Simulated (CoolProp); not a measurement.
A single-stage vapour-compression cycle with the fluid: evaporating at 193.15 K (dew point), condensing at 250.15 K (bubble point), superheat 5 K, subcooling 2 K, compressor efficiency 0.85, no pressure losses. The same conditions are run with several fluids, on thermodynamics alone (safety and materials aside).

Model: reference Helmholtz-energy equation of state of each fluid (nitrous oxide: Lemmon 2006; R125: Lemmon 2005; R115: Lemmon 2016; carbonyl sulfide: Lemmon 2006; CHF3 (R23): Penoncello 2003; hydrogen chloride: Thol 2018), in CoolProp.

```json
[
 {"fluid": "nitrous oxide", "cooling COP": "[?]", "pressure ratio": "10.0", "discharge temperature (K)": "357.8", "refrigerating effect (kJ/kg)": "269", "volumetric capacity (kJ/m³)": "1220"},
 {"fluid": "R125", "cooling COP": "2.23", "pressure ratio": "19.5", "discharge temperature (K)": "282.6", "refrigerating effect (kJ/kg)": "122", "volumetric capacity (kJ/m³)": "[?]"},
 {"fluid": "R115", "cooling COP": "2.22", "pressure ratio": "[?]", "discharge temperature (K)": "268.5", "refrigerating effect (kJ/kg)": "92.0", "volumetric capacity (kJ/m³)": "89.8"},
 {"fluid": "carbonyl sulfide", "cooling COP": "2.23", "pressure ratio": "15.4", "discharge temperature (K)": "376.8", "refrigerating effect (kJ/kg)": "[?]", "volumetric capacity (kJ/m³)": "195"},
 {"fluid": "CHF3 (R23)", "cooling COP": "2.11", "pressure ratio": "11.2", "discharge temperature (K)": "325.0", "refrigerating effect (kJ/kg)": "168", "volumetric capacity (kJ/m³)": "846"},
 {"fluid": "hydrogen chloride", "cooling COP": "2.07", "pressure ratio": "10.1", "discharge temperature (K)": "[?]", "refrigerating effect (kJ/kg)": "[?]", "volumetric capacity (kJ/m³)": "1060"}
]
```

### Question
Fill in the missing entries.

### Answer

- nitrous oxide, cooling COP: 2.09
- R125, volumetric capacity (kJ/m³): 139
- R115, pressure ratio: 19.2
- carbonyl sulfide, refrigerating effect (kJ/kg): 266
- hydrogen chloride, discharge temperature (K): 412.6
- hydrogen chloride, refrigerating effect (kJ/kg): 348
